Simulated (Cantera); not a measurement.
A perfectly stirred reactor is fed with 2.34 % C2H4, 0.312 % O2, 97.4 % N2, at 1.01 bar; it is held at 1575 K, and followed from long to short residence time.

Cantera simulation using GRI-Mech 3.0 (53 species, 325 reactions); the numbers are that mechanism's predictions, not measurements. GRI-Mech 3.0 was tuned for natural gas; its chemistry of ethylene as a main component is partial and can be far from experiment. GRI-Mech 3.0 stops at C3 and has no aromatics, soot or wall deposition, so with more carbon than oxygen in the feed, carbon stays in small species such as C2H2 where larger ones or solid carbon would form.

Task: Predict: x(C2H4) at τ = 0.410 s; x(O2) at τ = 0.410 s; x(CH4) at τ = 0.410 s; x(CH2O) at τ = 0.410 s; x(C2H4) at τ = 40.0 ms; x(O2) at τ = 40.0 ms; x(HCO) at τ = 40.0 ms; x(CH4) at τ = 40.0 ms; x(CH2O) at τ = 40.0 ms.

Result: 
```
Property                  Result
----------------------  --------
x(C2H4) at τ = 0.410 s  0.000216
x(O2) at τ = 0.410 s     6.64e-5
x(CH4) at τ = 0.410 s    0.00110
x(CH2O) at τ = 0.410 s   1.05e-7
x(C2H4) at τ = 40.0 ms  0.000725
x(O2) at τ = 40.0 ms    0.000235
x(HCO) at τ = 40.0 ms    2.55e-9
x(CH4) at τ = 40.0 ms    0.00100
x(CH2O) at τ = 40.0 ms   5.63e-7
```
